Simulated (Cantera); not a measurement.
A closed system holds: 1 mol Cu₂O, 3.3 mol C, 0.032 mol CO, 0.35 mol N₂, equilibrated at 2.20 mbar.

These are equilibrium values from Cantera (NASA tables, ideal gas, pure condensed phases), not measurements of a reactor. Candidate condensed phases: C, Cu, CuO, Cu₂O; 27 gas species. The numbers say what is thermodynamically allowed, not how fast it happens.

At 1823 K, list the 4 most abundant gas species with their mole fractions, and the condensed phases.

CO 0.507, Cu 0.320, N₂ 0.172, Cu₂ 0.000677. Condensed: C(graphite) + Cu(l).
